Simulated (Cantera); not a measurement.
A Cantera script and its output.

```python
import numpy as np
import cantera as ct

gas = ct.Solution("gri30.yaml")


def delay(T, t_max=10):
    gas.TPX = T, 1800000, {'CH4': 1, 'CO': 0.087, 'O2': 3.72, 'N2': 14}
    reactor = ct.IdealGasReactor(gas, clone=False)
    net = ct.ReactorNet([reactor])
    net.rtol, net.atol = 1e-8, 1e-16
    while net.time < t_max:
        t_old, T_old = net.time, reactor.T
        net.step()
        if reactor.T > T + 400:  # ignition: a rise of 400 K
            return t_old + (T + 400 - T_old) / (reactor.T - T_old) * (net.time - t_old)
    return np.nan


taus = []
for T in [1225, 1300, 1375, 1450, 1525]:
    taus.append(delay(T))
    print(f"T0 = {T:6g} K   tau = {taus[-1]:.4e} s")

# d ln(tau) / d ln(k), from doubling and halving each rate constant
T, sens = 1225, []
for i in range(gas.n_reactions):
    gas.set_multiplier(2.0, i)
    up = delay(T)
    gas.set_multiplier(0.5, i)
    down = delay(T)
    gas.set_multiplier(1.0, i)
    sens.append((np.log(up / down) / np.log(4.0), gas.reaction(i).equation))
sens.sort(key=lambda x: -abs(x[0]))
print(f"sensitivities at {T} K")
for s, eq in sens[:10]:
    print(f"{s:8.3f}  {eq}")
```

Result:

```
T0 =   1225 K   tau = 1.5182e-03 s
T0 =   1300 K   tau = 6.3021e-04 s
T0 =   1375 K   tau = 2.8372e-04 s
T0 =   1450 K   tau = 1.3639e-04 s
T0 =   1525 K   tau = 6.9373e-05 s
sensitivities at 1225 K
   0.601  2 CH3 (+M) <=> C2H6 (+M)
  -0.566  CH3 + HO2 <=> CH3O + OH
  -0.376  CH3 + O2 <=> CH3O + O
  -0.323  CH2O + O2 <=> HCO + HO2
  -0.282  CH3 + O2 <=> CH2O + OH
   0.168  CH4 + H <=> CH3 + H2
   0.165  2 HO2 <=> H2O2 + O2
  -0.142  H + O2 <=> O + OH
   0.142  CH4 + OH <=> CH3 + H2O
  -0.112  CH2O + CH3 <=> CH4 + HCO
```

Model: GRI-Mech 3.0 (53 species, 325 reactions), integrated in Cantera. The pressure lies above the range GRI-Mech 3.0 was tuned for (to about 10 atm).
